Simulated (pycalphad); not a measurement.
All values are pycalphad results on the COST 507 light-alloy database (1999) (1 atm), not direct measurements. These are 1990s assessments: newer ones move some temperatures and phases.

# Al-1.13Si-0.29C (at.%): equilibrium cooling sequence

```
T (°C)                   phases above                  phases below
-------  ----------------------------  ----------------------------
1509.7                         liquid                AL4C3 + liquid
685.0                  AL4C3 + liquid      AL4C3 + AL8SIC7 + liquid
679.2        AL4C3 + AL8SIC7 + liquid              AL8SIC7 + liquid
653.6                AL8SIC7 + liquid        AL8SIC7 + fcc + liquid
604.5          AL8SIC7 + fcc + liquid        AL4SIC4 + fcc + liquid
599.4          AL4SIC4 + fcc + liquid                 AL4SIC4 + fcc
536.6                   AL4SIC4 + fcc  AL4SIC4 + diamond (Si) + fcc
425 ± 1  AL4SIC4 + diamond (Si) + fcc  AL8SIC7 + diamond (Si) + fcc
```

Changes were sought between steps of 50 K, so a narrower field can be missed.

Database names, with the compositions (at.%) that they take in these runs: AL4C3: Al 57 C 43; AL8SIC7: Al 50 C 44 Si 6; AL4SIC4: Al 44 C 44 Si 11.
